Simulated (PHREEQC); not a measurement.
PHREEQC input (ion-association model, phreeqc.dat):

```
SOLUTION 1
  temp 25
  units mol/kgw
  pH 7 charge
  P 0.08
  K 0.08
  N(5) 0.00059
  C(4) 1 CO2(g) -3.4
END
```

Output (species under 1e-10 mol/kgw left out):

```
Initial solution 1.

-----------------------------Solution composition------------------------------

	Elements           Molality       Moles

	C(4)              1.340e-05   1.340e-05  Equilibrium with CO2(g)
	K                 8.000e-02   8.000e-02
	N(5)              5.900e-04   5.900e-04
	P                 8.000e-02   8.000e-02

----------------------------Description of solution----------------------------

                                       pH  =   4.149      Charge balance
                                       pe  =   4.000
    Specific Conductance (µS/cm,  25°C)  = 7182
                        Density (g/cm³)  =   1.00449
                               Volume (L)  =   1.00641
                        Activity of water  =   0.997
                 Ionic strength (mol/kgw)  =   8.021e-02
                       Mass of water (kg)  =   1.000e+00
                 Total alkalinity (eq/kg)  =  -5.900e-04
                       Total CO2 (mol/kg)  =   1.340e-05
                       Temperature (°C)  =  25.00
                  Electrical balance (eq)  =   2.989e-16
 Percent error, 100*(Cat-|An|)/(Cat+|An|)  =   0.00
                               Iterations  =  19
                                  Total H  = 1.111730e+02
                                  Total O  = 5.582801e+01

----------------------------Distribution of species----------------------------

                                               Log       Log       Log    mole V
   Species          Molality    Activity  Molality  Activity     Gamma  cm³/mol

   H+              8.506e-05   7.098e-05    -4.070    -4.149    -0.079      0.00
   OH-             1.828e-10   1.422e-10    -9.738    -9.847    -0.109     -3.78
   H2O             5.551e+01   9.973e-01     1.744    -0.001     0.000     18.07
C(4)          1.340e-05
   CO2             1.330e-05   1.355e-05    -4.876    -4.868     0.008     34.43
   HCO3-           1.056e-07   8.466e-08    -6.976    -7.072    -0.096     25.10
K             8.000e-02
   K+              7.999e-02   6.241e-02    -1.097    -1.205    -0.108      9.21
   KHPO4-          8.432e-06   6.757e-06    -5.074    -5.170    -0.096     38.44
N(5)          5.900e-04
   NO3-            5.900e-04   4.549e-04    -3.229    -3.342    -0.113     29.73
P             8.000e-02
   H2PO4-          7.920e-02   6.347e-02    -1.101    -1.197    -0.096     33.54
   H3PO4           6.511e-04   6.633e-04    -3.186    -3.178     0.008     47.41
   HPO4-2          1.377e-04   5.552e-05    -3.861    -4.256    -0.394      7.66
   KHPO4-          8.432e-06   6.757e-06    -5.074    -5.170    -0.096     38.44

------------------------------Saturation indices-------------------------------

  Phase               SI** log IAP   log K(298 K,   1 atm)

  CO2(g)           -3.40     -4.87   -1.47  CO2	 Pressure   0.0 atm, phi 1.000
  H2(g)           -16.35    -19.45   -3.10  H2
  H2O(g)           -1.50     -0.00    1.50  H2O
  O2(g)           -50.59    -53.49   -2.89  O2

**For a gas, SI = log10(fugacity). Fugacity = pressure * phi / 1 atm.
  For ideal gases, phi = 1.
```

No solid was allowed to form. Rows of some solids may be left out of the saturation table. The pe isn't typed and stays at its default of 4, so the indices of metals, sulfur and redox gases mean little.
